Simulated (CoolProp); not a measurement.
A single-stage vapour-compression cycle with the fluid: evaporating at 241.15 K (dew point), condensing at 267.15 K (bubble point), superheat 5 K, subcooling 0 K, compressor efficiency 0.6, no pressure losses. The same conditions are run with several fluids, on thermodynamics alone (safety and materials aside).

Model: reference Helmholtz-energy equation of state of each fluid (R21: Platzer 1990; R1234yf: Lemmon 2022; CHF3 (R23): Penoncello 2003; R1234ze(E): Thol 2016; R236FA: Pan 2012; R142b: Lemmon 2006), in CoolProp. The equations of Platzer and Polt are older, rougher fits.

```
fluid       cooling COP  pressure ratio  discharge temperature (K)  refrigerating effect (kJ/kg)  volumetric capacity (kJ/m³)
----------  -----------  --------------  -------------------------  ----------------------------  ---------------------------
R21                5.10            3.63                      326.7                           237                          182
R1234yf            4.97               ?                          ?                             ?                          807
CHF3 (R23)         4.44            2.25                          ?                           155                         5950
R1234ze(E)         5.03            3.12                      290.1                           174                          550
R236FA                ?            3.59                          ?                             ?                          259
R142b              5.10            3.18                      299.6                           208                          376
```

Question: Fill in the missing entries.

Answer: 
- R1234yf, pressure ratio: 2.83
- R1234yf, discharge temperature (K): 286.4
- R1234yf, refrigerating effect (kJ/kg): 154
- CHF3 (R23), discharge temperature (K): 302.5
- R236FA, cooling COP: 5.02
- R236FA, discharge temperature (K): 285.8
- R236FA, refrigerating effect (kJ/kg): 147
